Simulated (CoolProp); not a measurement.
A simple Rankine cycle with CF3OCH3 (HFE-143m): condensing at 289.15 K, boiler at 2.88 MPa, turbine inlet 370.9 K, turbine efficiency 0.65, pump efficiency 0.7, no recuperator. Each further row changes one setting.

Model: reference Helmholtz-energy equation of state, Akasaka 2012, in CoolProp.

```csv
case,thermal efficiency (%),net work (kJ/kg),heat in (kJ/kg),turbine exit temperature (K),volume ratio over the turbine
as stated,9.7,21.6,222,303.3,8.55
turbine inlet 390.9 K,10.2,26.0,256,331.8,7.56
condensing temperature 281.15 K,10.7,25.0,233,297.3,11.1
boiler pressure 2.02 MPa,8.8,21.5,245,325.6,5.05
turbine efficiency 0.55,8.0,17.8,222,306.9,8.70
```
